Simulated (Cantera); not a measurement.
A Cantera script and what it prints.

```python
import numpy as np
import cantera as ct

gas_names = """
    O2 N2
""".split()
cond_names = """
    Zr(b) ZrN(s) ZrO2(a)
""".split()


# ... load() reads the species with a 1 bar reference pressure and builds the phases ...
species = {s.name: s for s in load("nasa_gas.yaml", gas_names) + load("nasa_condensed.yaml", cond_names)}
T = 1400
g = {n: (s.thermo.h(T) - T * s.thermo.s(T)) / (ct.gas_constant * T * np.log(10)) for n, s in species.items()}
valid = cond_names  # the entries whose range holds T


def stable(la, lb):
    # potentials (over RT ln 10) of the two non-metals from log10 p(O2) and log10 p(N2) in bar
    mu = {}
    mu["O"] = (g["O2"] + la) / 2
    mu["N"] = (g["N2"] + lb) / 2
    cost = {}
    for n in valid:
        c = species[n].composition
        cost[n] = (g[n] - sum(c.get(e, 0) * m for e, m in mu.items())) / c["Zr"]
    return min(cost, key=cost.get)


results = []
for lb in [0, -1.1, -2.2, -3.2, -4.3, -5.4, -6.5, -7.6, -8.7, -9.8, -10.8, -11.9, -13]:
    row = [stable(la, lb) for la in [-31, -29.3, -27.6, -25.8, -24.1, -22.4, -20.7, -18.9, -17.2, -15.5, -13.8, -12.1, -10.3, -8.6, -6.9, -5.2, -3.4, -1.7, 0]]
    results.append(row)
    print(f"{lb:6.1f}  " + " ".join(f"{valid.index(n):x}" for n in row))
print("key: " + ", ".join(f"{i:x} {n}" for i, n in enumerate(valid)))
```

Result:

```
   0.0  1 1 1 1 1 1 2 2 2 2 2 2 2 2 2 2 2 2 2
  -1.1  1 1 1 1 1 2 2 2 2 2 2 2 2 2 2 2 2 2 2
  -2.2  1 1 1 1 1 2 2 2 2 2 2 2 2 2 2 2 2 2 2
  -3.2  1 1 1 1 1 2 2 2 2 2 2 2 2 2 2 2 2 2 2
  -4.3  1 1 1 1 2 2 2 2 2 2 2 2 2 2 2 2 2 2 2
  -5.4  1 1 1 1 2 2 2 2 2 2 2 2 2 2 2 2 2 2 2
  -6.5  1 1 1 1 2 2 2 2 2 2 2 2 2 2 2 2 2 2 2
  -7.6  1 1 1 2 2 2 2 2 2 2 2 2 2 2 2 2 2 2 2
  -8.7  1 1 1 2 2 2 2 2 2 2 2 2 2 2 2 2 2 2 2
  -9.8  1 1 1 2 2 2 2 2 2 2 2 2 2 2 2 2 2 2 2
 -10.8  1 1 2 2 2 2 2 2 2 2 2 2 2 2 2 2 2 2 2
 -11.9  1 1 2 2 2 2 2 2 2 2 2 2 2 2 2 2 2 2 2
 -13.0  1 1 2 2 2 2 2 2 2 2 2 2 2 2 2 2 2 2 2
key: 0 Zr(b), 1 ZrN(s), 2 ZrO2(a)
```

Standard-state values (1 bar) from the NASA 1993 polynomials, evaluated with Cantera. ZrN: taken at fixed stoichiometry.
